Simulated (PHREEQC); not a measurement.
PHREEQC input (ion-association model, wateq4f.dat):

```
SOLUTION_MASTER_SPECIES
  Tma  Tma+  0  Tma  74.145  # tetramethylammonium, taken as a free cation
SOLUTION_SPECIES
  Tma+ = Tma+
    -log_k 0
    -gamma 4.0 0
SOLUTION 1
  temp 25
  units mol/kgw
  pH 7 charge
  K 0.18
  Si 0.0016
  Na 0.0032
  Cl 0.00055
  Tma 0.00055
  C(4) 1 CO2(g) -3.4
END
```

Output (species under 1e-08 mol/kgw left out):

```
Initial solution 1.

-----------------------------Solution composition------------------------------

	Elements           Molality       Moles

	C(4)              1.228e-01   1.228e-01  Equilibrium with CO2(g)
	Cl                5.500e-04   5.500e-04
	K                 1.800e-01   1.800e-01
	Na                3.200e-03   3.200e-03
	Si                1.600e-03   1.600e-03
	Tma               5.500e-04   5.500e-04

----------------------------Description of solution----------------------------

                                       pH  =   9.891      Charge balance
                                       pe  =   4.000
                        Activity of water  =   0.995
                 Ionic strength (mol/kgw)  =   2.414e-01
                       Mass of water (kg)  =   1.000e+00
                 Total alkalinity (eq/kg)  =   1.832e-01
                       Total CO2 (mol/kg)  =   1.228e-01
                       Temperature (°C)  =  25.00
                  Electrical balance (eq)  =   5.336e-10
 Percent error, 100*(Cat-|An|)/(Cat+|An|)  =   0.00
                               Iterations  =   7
                                  Total H  = 1.110815e+02
                                  Total O  = 5.588123e+01

----------------------------Distribution of species----------------------------

                                               Log       Log       Log    mole V
   Species          Molality    Activity  Molality  Activity     Gamma  cm³/mol

   OH-             1.121e-04   7.752e-05    -3.950    -4.111    -0.160     (0)
   H2O             5.551e+01   9.948e-01     1.744    -0.002     0.000     18.07
C(4)          1.228e-01
   HCO3-           6.354e-02   4.668e-02    -1.197    -1.331    -0.134     (0)
   CO3-2           5.849e-02   1.704e-02    -1.233    -1.769    -0.536     (0)
   NaCO3-          7.599e-04   5.583e-04    -3.119    -3.253    -0.134     (0)
   NaHCO3          4.369e-05   4.619e-05    -4.360    -4.335     0.024     (0)
   CO2             1.282e-05   1.355e-05    -4.892    -4.868     0.024     (0)
Cl            5.500e-04
   Cl-             5.500e-04   3.836e-04    -3.260    -3.416    -0.157     (0)
K             1.800e-01
   K+              1.800e-01   1.255e-01    -0.745    -0.901    -0.157     (0)
Na            3.200e-03
   Na+             2.396e-03   1.759e-03    -2.620    -2.755    -0.134     (0)
   NaCO3-          7.599e-04   5.583e-04    -3.119    -3.253    -0.134     (0)
   NaHCO3          4.369e-05   4.619e-05    -4.360    -4.335     0.024     (0)
Si            1.600e-03
   H3SiO4-         1.012e-03   7.124e-04    -2.995    -3.147    -0.152     (0)
   H4SiO4          5.871e-04   6.207e-04    -3.231    -3.207     0.024     (0)
   H2SiO4-2        1.295e-06   3.772e-07    -5.888    -6.423    -0.536     (0)
Tma           5.500e-04
   Tma+            5.500e-04   3.873e-04    -3.260    -3.412    -0.152     (0)

------------------------------Saturation indices-------------------------------

  Phase               SI** log IAP   log K(298 K,   1 atm)

  Chalcedony        0.35     -3.20   -3.55  SiO2
  CO2(g)           -3.40     -4.87   -1.47  CO2
  Cristobalite      0.38     -3.20   -3.59  SiO2
  H2(g)           -27.78    -30.93   -3.15  H2
  H2O(g)           -1.51     -0.00    1.51  H2O
  Halite           -7.75     -6.17    1.58  NaCl
  Nahcolite        -3.54     -4.09   -0.55  NaHCO3
  Natron           -5.99     -7.30   -1.31  Na2CO3:10H2O
  O2(g)           -27.63    -30.52   -2.89  O2
  Quartz            0.78     -3.20   -3.98  SiO2
  Silicagel        -0.18     -3.20   -3.02  SiO2
  SiO2(a)          -0.49     -3.20   -2.71  SiO2
  Thermonatrite    -7.41     -7.28    0.12  Na2CO3:H2O
  Trona           -10.57    -11.37   -0.80  NaHCO3:Na2CO3:2H2O

**For a gas, SI = log10(fugacity). Fugacity = pressure * phi / 1 atm.
  For ideal gases, phi = 1.
```

This is a speciation only: nothing precipitates in the calculation. Saturation is exceeded, for instance for Quartz (slow to form), Chalcedony (slow to form); the values hold only as long as no solid forms. Species that the database lacks are ignored. (CH3)4N+ isn't in the database: it is added as a free cation with an ion size of 4 Å. Rows of some solids may be left out of the saturation table. The pe isn't typed and stays at its default of 4, so the indices of metals, sulfur and redox gases mean little.
